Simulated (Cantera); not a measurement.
Cantera with NASA thermochemical tables; ideal gases at 1 bar, condensed phases pure. Values are per mole of reaction as written; species without (g) are pure solids or liquids, kept so even where they would boil at 1 bar. VN, VO: taken at fixed stoichiometry.

V2O3 + H2O(g) = 2 VO + H2O2(g), with ΔH° = 460.7 kJ and ΔS° = 25.6 J/K at 300 K.

Task: How far is the shortcut ΔG° ≈ ΔH°(300 K) − T·ΔS°(300 K) from the full temperature-dependent value at 1648, 1748, 1848, 1948, 2048, 2148 K?

Result: 
```json
[
 {"T (K)": "1648", "shortcut (kJ)": "418.5", "full (kJ)": "422.1", "difference (kJ)": "-3.6", "difference in log10 K": "0.11", "condensed phases": "V2O3(s), VO(s)"},
 {"T (K)": "1748", "shortcut (kJ)": "415.9", "full (kJ)": "419.6", "difference (kJ)": "-3.7", "difference in log10 K": "0.11", "condensed phases": "V2O3(s), VO(s)"},
 {"T (K)": "1848", "shortcut (kJ)": "413.4", "full (kJ)": "417.1", "difference (kJ)": "-3.7", "difference in log10 K": "0.11", "condensed phases": "V2O3(s), VO(s)"},
 {"T (K)": "1948", "shortcut (kJ)": "410.8", "full (kJ)": "414.5", "difference (kJ)": "-3.7", "difference in log10 K": "0.10", "condensed phases": "V2O3(s), VO(s)"},
 {"T (K)": "2048", "shortcut (kJ)": "408.2", "full (kJ)": "412.0", "difference (kJ)": "-3.7", "difference in log10 K": "0.09", "condensed phases": "V2O3(s), VO(s)"},
 {"T (K)": "2148", "shortcut (kJ)": "405.7", "full (kJ)": "404.9", "difference (kJ)": "0.7", "difference in log10 K": "-0.02", "condensed phases": "V2O3(s), VO(l)"}
]
```
The shortcut ignores heat capacities and the phase changes listed.
